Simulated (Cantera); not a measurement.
A Cantera script and what it prints.

```python
import numpy as np
import cantera as ct

gas_names = """
    AL ALN ALO ALO2 AL2 AL2O AL2O2 Mg MgN MgO Mg2 N NO NO2 NO3 N2 N2O O O2 O3
""".split()
cond_names = """
    AL(cr) AL(L) ALN(s) AL2O3(a) AL2O3(L) Mg(cr) Mg(L) MgAL2O4(s) MgAL2O4(L) MgO(s) MgO(L)
""".split()


# ... load() reads the species with a 1 bar reference pressure and builds the phases ...
atoms = {
    'Al2O3': {'AL': 2, 'O': 3},
    'MgO': {'Mg': 1, 'O': 1},
    'N2': {'N': 2},
}
top_T = {'ALN(s)': 2750}  # K; cautious upper limits of use, not melting points


# ... equilibrate(T, P, feed) seeds the gas with the atoms and calls Mixture.equilibrate('TP', solver="vcs", rtol=1e-11, max_steps=5000) ...
results = []
feed = {'Al2O3': 1, 'MgO': 0.27, 'N2': 0.36}  # mol
T = 2073  # K
P = 10000  # Pa
mix = equilibrate(T, P, feed)
results.append((T, P, feed, dict(zip(mix.species_names, mix.species_moles))))
print(gas.report(threshold=1e-06))
for i in range(1, mix.n_phases):
    print(f"{mix.phase(i).name:16s} {mix.phase_moles(i):12.5e} mol")
```

Output:

```
       temperature   2073 K
          pressure   10000 Pa
           density   0.016253 kg/m^3
  mean mol. weight   28.014 kg/kmol
   phase of matter   gas

                          1 kg             1 kmol
                     ---------------   ---------------
          enthalpy        2.0966e+06        5.8733e+07  J
   internal energy        1.4813e+06        4.1497e+07  J
           entropy            9726.8        2.7249e+05  J/K
    Gibbs function       -1.8067e+07       -5.0613e+08  J
 heat capacity c_p              1290             36138  J/K
 heat capacity c_v             993.2             27824  J/K

                      mass frac. Y      mole frac. X     chem. pot. / RT
                     ---------------   ---------------   ---------------
                Mg        3.0265e-05        3.4883e-05           -24.618
                NO        2.9551e-05        2.7589e-05           -36.999
                N2           0.99994           0.99993           -29.365
                 O        2.5056e-06        4.3872e-06           -22.317
                O2         1.665e-06        1.4577e-06           -44.633
     [  +15 minor]        1.0075e-07        7.5399e-08

AL(L)             0.00000e+00 mol
ALN(s)            0.00000e+00 mol
AL2O3(a)          7.30013e-01 mol
Mg(L)             0.00000e+00 mol
MgAL2O4(s)        2.69987e-01 mol
MgO(s)            0.00000e+00 mol
```

Equilibrium computed with Cantera from the NASA thermochemical tables; the gas is ideal and each condensed phase is pure. Mutual solubility and eutectic melting of coexisting phases are not modelled. Condensed phases not in the tables: alloys, solid solutions and most ternary compounds.
